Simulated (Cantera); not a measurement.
A perfectly stirred reactor is fed with C2H4 : O2 : N2 = 1 : 7.14 : 26.9 (molar parts), at 600000 Pa; it is adiabatic with a 575 K inlet, and is followed from long to short residence time, starting on the burning branch (τ in s: 0.044, 0.022, 0.011, 0.0055, 0.0028, 0.0014, 0.00069, 0.00035, 0.00017, 8.7e-05, 4.3e-05, 2.2e-05, 1.1e-05).

Computed with Cantera and GRI-Mech 3.0 (53 species, 325 reactions). GRI-Mech 3.0 was tuned for natural gas; its chemistry of ethylene as a main component is partial and can be far from experiment.

### Question
What does this change do: O2 7.14 to 5.4 parts?

### Answer
```tsv
quantity	before	after
blow-out, bracketed by the residence times tried	burning at 0.350 ms, out at 0.170 ms	burning at 0.170 ms, out at 87.0 µs
x(C2H4) at τ = 44.0 ms	8.64e-6	7.10e-6
x(O2) at τ = 44.0 ms	0.118	0.0721
x(CH2CO) at τ = 44.0 ms	5.52e-6	4.11e-6
x(H2O2) at τ = 44.0 ms	1.11e-7	1.02e-7
x(C2H) at τ = 44.0 ms	3.50e-10	9.14e-10
x(C2H4) at τ = 0.690 ms	0.000119	9.29e-5
x(O2) at τ = 0.690 ms	0.121	0.0742
x(CH2CO) at τ = 0.690 ms	8.70e-5	6.46e-5
x(H2O2) at τ = 0.690 ms	7.73e-7	6.54e-7
x(C2H) at τ = 0.690 ms	2.99e-9	8.60e-9
```
